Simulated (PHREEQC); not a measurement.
PHREEQC input (ion-association model, phreeqc.dat):

```
SOLUTION 1
  temp 25
  units mmol/kgw
  pH 7 charge
  Ca 0.53
  N(5) 0.42
  Si 1.1
  F 6.6
  Na 2.2
END
```

Output:

```
Initial solution 1.

-----------------------------Solution composition------------------------------

	Elements           Molality       Moles

	Ca                5.300e-04   5.300e-04
	F                 6.600e-03   6.600e-03
	N(5)              4.200e-04   4.200e-04
	Na                2.200e-03   2.200e-03
	Si                1.100e-03   1.100e-03

----------------------------Description of solution----------------------------

                                       pH  =   3.458      Charge balance
                                       pe  =   4.000
    Specific Conductance (µS/cm,  25°C)  = 417
                        Density (g/cm³)  =   0.99727
                               Volume (L)  =   1.00303
                        Activity of water  =   1.000
                 Ionic strength (mol/kgw)  =   4.764e-03
                       Mass of water (kg)  =   1.000e+00
                 Total alkalinity (eq/kg)  =  -3.760e-03
                       Temperature (°C)  =  25.00
                  Electrical balance (eq)  =   4.789e-14
 Percent error, 100*(Cat-|An|)/(Cat+|An|)  =   0.00
                               Iterations  =  18
                                  Total H  = 1.110158e+02
                                  Total O  = 5.550946e+01

----------------------------Distribution of species----------------------------

                                               Log       Log       Log    mole V
   Species          Molality    Activity  Molality  Activity     Gamma  cm³/mol

   H+              3.729e-04   3.487e-04    -3.428    -3.458    -0.029      0.00
   OH-             3.129e-11   2.903e-11   -10.505   -10.537    -0.033     -4.07
   H2O             5.551e+01   9.999e-01     1.744    -0.000     0.000     18.07
Ca            5.300e-04
   Ca+2            5.300e-04   3.968e-04    -3.276    -3.401    -0.126    -18.02
   CaOH+           2.034e-13   1.889e-13   -12.692   -12.724    -0.032     (0)
F             6.600e-03
   F-              1.997e-03   1.853e-03    -2.700    -2.732    -0.033     -1.28
   HF              9.678e-04   9.689e-04    -3.014    -3.014     0.000     12.50
   SiF6-2          6.030e-04   4.506e-04    -3.220    -3.346    -0.126     42.71
   HF2-            7.418e-06   6.888e-06    -5.130    -5.162    -0.032     22.10
   NaF             2.175e-06   2.178e-06    -5.662    -5.662     0.000      7.26
H(0)          1.719e-18
   H2              8.596e-19   8.606e-19   -18.066   -18.065     0.000     28.61
N(5)          4.200e-04
   NO3-            4.200e-04   3.893e-04    -3.377    -3.410    -0.033     29.52
Na            2.200e-03
   Na+             2.198e-03   2.043e-03    -2.658    -2.690    -0.032     -1.42
   NaF             2.175e-06   2.178e-06    -5.662    -5.662     0.000      7.26
   NaOH            5.922e-24   5.929e-24   -23.228   -23.227     0.000     (0)
O(0)          0.000e+00
   O2              0.000e+00   0.000e+00   -56.250   -56.250     0.000     30.40
Si            1.100e-03
   SiF6-2          6.030e-04   4.506e-04    -3.220    -3.346    -0.126     42.71
   H4SiO4          4.970e-04   4.976e-04    -3.304    -3.303     0.000     52.08
   H3SiO4-         2.267e-10   2.104e-10    -9.645    -9.677    -0.032     28.01
   H2SiO4-2        5.481e-20   4.106e-20   -19.261   -19.387    -0.125     (0)

------------------------------Saturation indices-------------------------------

  Phase               SI** log IAP   log K(298 K,   1 atm)

  Chalcedony        0.25     -3.30   -3.55  SiO2
  Fluorite          1.73     -8.87  -10.60  CaF2
  H2(g)           -14.96    -18.07   -3.10  H2
  H2O(g)           -1.50     -0.00    1.50  H2O
  O2(g)           -53.36    -56.25   -2.89  O2
  Quartz            0.68     -3.30   -3.98  SiO2
  SiO2(a)          -0.59     -3.30   -2.71  SiO2

**For a gas, SI = log10(fugacity). Fugacity = pressure * phi / 1 atm.
  For ideal gases, phi = 1.
```

This is a speciation only: nothing precipitates in the calculation. The solution is supersaturated, for example in Fluorite, Quartz (slow to form), so a real one may precipitate; this is no full list. Complexes and solids missing from the database can't appear. SiF6-2 is the database's only silicon fluoride. Rows of some solids may be left out of the saturation table. The pe isn't typed and stays at its default of 4, so the indices of metals, sulfur and redox gases mean little. The printed conductance leaves out ions that have no diffusion coefficient in the database.
